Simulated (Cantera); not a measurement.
A Cantera script and what it prints.

```python
import numpy as np
import cantera as ct

gas_names = """
    O2 Br2
""".split()
cond_names = """
    Ca(L) CaBr2(L) CaO(s)
""".split()


# ... load() reads the species with a 1 bar reference pressure and builds the phases ...
species = {s.name: s for s in load("nasa_gas.yaml", gas_names) + load("nasa_condensed.yaml", cond_names)}
T = 1850
g = {n: (s.thermo.h(T) - T * s.thermo.s(T)) / (ct.gas_constant * T * np.log(10)) for n, s in species.items()}
valid = cond_names  # the entries whose range holds T


def stable(la, lb):
    # potentials (over RT ln 10) of the two non-metals from log10 p(O2) and log10 p(Br2) in bar
    mu = {}
    mu["O"] = (g["O2"] + la) / 2
    mu["Br"] = (g["Br2"] + lb) / 2
    cost = {}
    for n in valid:
        c = species[n].composition
        cost[n] = (g[n] - sum(c.get(e, 0) * m for e, m in mu.items())) / c["Ca"]
    return min(cost, key=cost.get)


results = []
for lb in [1, 0, -1, -2, -3, -4, -5, -6, -7]:
    row = [stable(la, lb) for la in [-21, -19.8, -18.7, -17.5, -16.4, -15.2, -14.1, -12.9, -11.7, -10.6, -9.4, -8.3, -7.1, -5.9, -4.8, -3.6, -2.5, -1.3, -0.2, 1]]
    results.append(row)
    print(f"{lb:6.1f}  " + " ".join(f"{valid.index(n):x}" for n in row))
print("key: " + ", ".join(f"{i:x} {n}" for i, n in enumerate(valid)))
```

It prints:

```
   1.0  1 1 1 1 1 1 1 1 1 1 1 1 1 1 1 1 1 1 1 1
   0.0  1 1 1 1 1 1 1 1 1 1 1 1 1 1 1 1 1 1 1 1
  -1.0  1 1 1 1 1 1 1 1 1 1 1 1 1 1 1 1 1 1 1 2
  -2.0  1 1 1 1 1 1 1 1 1 1 1 1 1 1 1 1 1 2 2 2
  -3.0  1 1 1 1 1 1 1 1 1 1 1 1 1 1 1 2 2 2 2 2
  -4.0  1 1 1 1 1 1 1 1 1 1 1 1 1 2 2 2 2 2 2 2
  -5.0  1 1 1 1 1 1 1 1 1 1 1 1 2 2 2 2 2 2 2 2
  -6.0  1 1 1 1 1 1 1 1 1 1 2 2 2 2 2 2 2 2 2 2
  -7.0  1 1 1 1 1 1 1 1 2 2 2 2 2 2 2 2 2 2 2 2
key: 0 Ca(L), 1 CaBr2(L), 2 CaO(s)
```

Standard-state values (1 bar) from the NASA 1993 polynomials, evaluated with Cantera. Not in the tables: oxide halides.
